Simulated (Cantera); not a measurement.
A Cantera script and what it prints.

```python
import numpy as np
import cantera as ct

gas_names = """
    H HO2 H2 H2O H2O2 O OH O2 O3 Si SiH SiH2 SiH3 SiH4 SiO SiO2 Si2 Si3
""".split()
cond_names = """
    H2O(s) H2O(L) Si(cr) Si(L) SiO2(Lqz) SiO2(hqz) SiO2(L)
""".split()


# ... load() reads the species with a 1 bar reference pressure and builds the phases ...
atoms = {
    'SiO2': {'Si': 1, 'O': 2},
    'H2': {'H': 2},
    'H2O': {'H': 2, 'O': 1},
}
top_T = {}  # K; cautious upper limits of use, not melting points


# ... equilibrate(T, P, feed) seeds the gas with the atoms and calls Mixture.equilibrate('TP', solver="vcs", rtol=1e-11, max_steps=5000) ...
results = []
feed = {'SiO2': 1, 'H2': 200, 'H2O': 0.1}  # mol
for P in [10, 36, 130, 460, 1700, 6000, 22000, 77000, 280000, 1000000]:
    for T in [698, 798, 898, 998, 1098, 1198, 1298, 1398, 1498, 1598, 1698, 1798, 1898]:
        mix = equilibrate(T, P, feed)
        results.append((T, P, feed, dict(zip(mix.species_names, mix.species_moles))))

for T, P, feed, n in results:
    print(f"{T:7g} {P:10.4g}  " + (" + ".join(c for c in cond_names if n.get(c, 0) > 1e-12) or "gas only"))
```

It prints:

```
    698         10  SiO2(Lqz)
    798         10  SiO2(Lqz)
    898         10  SiO2(hqz)
    998         10  SiO2(hqz)
   1098         10  SiO2(hqz)
   1198         10  SiO2(hqz)
   1298         10  SiO2(hqz)
   1398         10  SiO2(hqz)
   1498         10  SiO2(hqz)
   1598         10  gas only
   1698         10  gas only
   1798         10  gas only
   1898         10  gas only
    698         36  SiO2(Lqz)
    798         36  SiO2(Lqz)
    898         36  SiO2(hqz)
    998         36  SiO2(hqz)
   1098         36  SiO2(hqz)
   1198         36  SiO2(hqz)
   1298         36  SiO2(hqz)
   1398         36  SiO2(hqz)
   1498         36  SiO2(hqz)
   1598         36  gas only
   1698         36  gas only
   1798         36  gas only
   1898         36  gas only
    698        130  SiO2(Lqz)
    798        130  SiO2(Lqz)
    898        130  SiO2(hqz)
    998        130  SiO2(hqz)
   1098        130  SiO2(hqz)
   1198        130  SiO2(hqz)
   1298        130  SiO2(hqz)
   1398        130  SiO2(hqz)
   1498        130  SiO2(hqz)
   1598        130  SiO2(hqz)
   1698        130  gas only
   1798        130  gas only
   1898        130  gas only
    698        460  SiO2(Lqz)
    798        460  SiO2(Lqz)
    898        460  SiO2(hqz)
    998        460  SiO2(hqz)
   1098        460  SiO2(hqz)
   1198        460  SiO2(hqz)
   1298        460  SiO2(hqz)
   1398        460  SiO2(hqz)
   1498        460  SiO2(hqz)
   1598        460  SiO2(hqz)
   1698        460  gas only
   1798        460  gas only
   1898        460  gas only
    698       1700  SiO2(Lqz)
    798       1700  SiO2(Lqz)
    898       1700  SiO2(hqz)
    998       1700  SiO2(hqz)
   1098       1700  SiO2(hqz)
   1198       1700  SiO2(hqz)
   1298       1700  SiO2(hqz)
   1398       1700  SiO2(hqz)
   1498       1700  SiO2(hqz)
   1598       1700  SiO2(hqz)
   1698       1700  SiO2(L)
   1798       1700  gas only
   1898       1700  gas only
    698       6000  SiO2(Lqz)
    798       6000  SiO2(Lqz)
    898       6000  SiO2(hqz)
    998       6000  SiO2(hqz)
   1098       6000  SiO2(hqz)
   1198       6000  SiO2(hqz)
   1298       6000  SiO2(hqz)
   1398       6000  SiO2(hqz)
   1498       6000  SiO2(hqz)
   1598       6000  SiO2(hqz)
   1698       6000  SiO2(L)
   1798       6000  gas only
   1898       6000  gas only
    698    2.2e+04  SiO2(Lqz)
    798    2.2e+04  SiO2(Lqz)
    898    2.2e+04  SiO2(hqz)
    998    2.2e+04  SiO2(hqz)
   1098    2.2e+04  SiO2(hqz)
   1198    2.2e+04  SiO2(hqz)
   1298    2.2e+04  SiO2(hqz)
   1398    2.2e+04  SiO2(hqz)
   1498    2.2e+04  SiO2(hqz)
   1598    2.2e+04  SiO2(hqz)
   1698    2.2e+04  SiO2(L)
   1798    2.2e+04  SiO2(L)
   1898    2.2e+04  gas only
    698    7.7e+04  SiO2(Lqz)
    798    7.7e+04  SiO2(Lqz)
    898    7.7e+04  SiO2(hqz)
    998    7.7e+04  SiO2(hqz)
   1098    7.7e+04  SiO2(hqz)
   1198    7.7e+04  SiO2(hqz)
   1298    7.7e+04  SiO2(hqz)
   1398    7.7e+04  SiO2(hqz)
   1498    7.7e+04  SiO2(hqz)
   1598    7.7e+04  SiO2(hqz)
   1698    7.7e+04  SiO2(L)
   1798    7.7e+04  SiO2(L)
   1898    7.7e+04  SiO2(L)
    698    2.8e+05  SiO2(Lqz)
    798    2.8e+05  SiO2(Lqz)
    898    2.8e+05  SiO2(hqz)
    998    2.8e+05  SiO2(hqz)
   1098    2.8e+05  SiO2(hqz)
   1198    2.8e+05  SiO2(hqz)
   1298    2.8e+05  SiO2(hqz)
   1398    2.8e+05  SiO2(hqz)
   1498    2.8e+05  SiO2(hqz)
   1598    2.8e+05  SiO2(hqz)
   1698    2.8e+05  SiO2(L)
   1798    2.8e+05  SiO2(L)
   1898    2.8e+05  SiO2(L)
    698      1e+06  SiO2(Lqz)
    798      1e+06  SiO2(Lqz)
    898      1e+06  SiO2(hqz)
    998      1e+06  SiO2(hqz)
   1098      1e+06  SiO2(hqz)
   1198      1e+06  SiO2(hqz)
   1298      1e+06  SiO2(hqz)
   1398      1e+06  SiO2(hqz)
   1498      1e+06  SiO2(hqz)
   1598      1e+06  SiO2(hqz)
   1698      1e+06  SiO2(L)
   1798      1e+06  SiO2(L)
   1898      1e+06  SiO2(L)
```

Method: chemical equilibrium by Gibbs-energy minimisation in Cantera with the NASA 1993 tables (ideal gas, pure condensed phases). The tables hold silica as quartz up to 1696 K and as liquid above; real silica turns to tridymite and cristobalite and melts near 1996 K. Gases not in the tables: Si(OH)4.
